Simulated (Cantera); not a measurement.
Source: NASA polynomial tables (part measured, part estimated), evaluated in Cantera. Values are per mole of reaction as written; species without (g) are pure solids or liquids, kept so even where they would boil at 1 bar. NbO: taken at fixed stoichiometry.

4 NbO + 3 NO2(g) ⇌ 3 N(g) + 2 Nb2O5

| T (K) | ΔH° (kJ) | ΔS° (J/K) | ΔG° (kJ) | log10 K | condensed phases |
|---|---|---|---|---|---|
| 300 | -804.9 | -169.7 | -754.0 | 131.28 | NbO(s), Nb2O5(s) |
| 1700 | -740.8 | -84.1 | -597.9 | 18.37 | NbO(s), Nb2O5(s) |
| 1725 | -740.2 | -83.7 | -595.8 | 18.04 | NbO(s), Nb2O5(s) |
| 1750 | -739.7 | -83.4 | -593.7 | 17.72 | NbO(s), Nb2O5(s) |
| 1775 | -739.1 | -83.1 | -591.7 | 17.41 | NbO(s), Nb2O5(s) |
| 1800 | ? | ? | ? | ? | NbO(s), Nb2O5(l) |
| 1825 | -524.8 | 37.0 | -592.3 | 16.95 | NbO(s), Nb2O5(l) |
| 1850 | ? | ? | ? | ? | NbO(s), Nb2O5(l) |
| 1875 | -518.0 | 40.6 | -594.2 | 16.55 | NbO(s), Nb2O5(l) |
| 1900 | -514.6 | 42.4 | -595.2 | 16.36 | NbO(s), Nb2O5(l) |

Question: Complete the blanks.

Answer: 
- 1800, ΔH° (kJ): -528.3
- 1800, ΔS° (J/K): 35.0
- 1800, ΔG° (kJ): -591.4
- 1800, log10 K: 17.16
- 1850, ΔH° (kJ): -521.4
- 1850, ΔS° (J/K): 38.8
- 1850, ΔG° (kJ): -593.2
- 1850, log10 K: 16.75
